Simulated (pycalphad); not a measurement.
All values are pycalphad results on the COST 507 light-alloy database (1999) (1 atm), not direct measurements. No gas phase is included, though pure Mg would boil below 1650 K. These are 1990s assessments: newer ones move some temperatures and phases. Kinetics are ignored, which matters at the lower temperatures.

**Mg-0.53Cu-19.3Si (at.%): equilibrium cooling sequence**

| T (K) | phases above | phases below |
|---|---|---|
| 1279.8 | liquid | liquid + MG2SI |
| 902.7 | liquid + MG2SI | hcp + liquid + MG2SI |
| 751.5 | hcp + liquid + MG2SI | CUMG2 + hcp + MG2SI |

Changes were sought between steps of 50 K, so a narrower field can be missed.

Database names, with the compositions (at.%) that they take in these runs: MG2SI: Mg 67 Si 33; CUMG2: Mg 67 Cu 33.
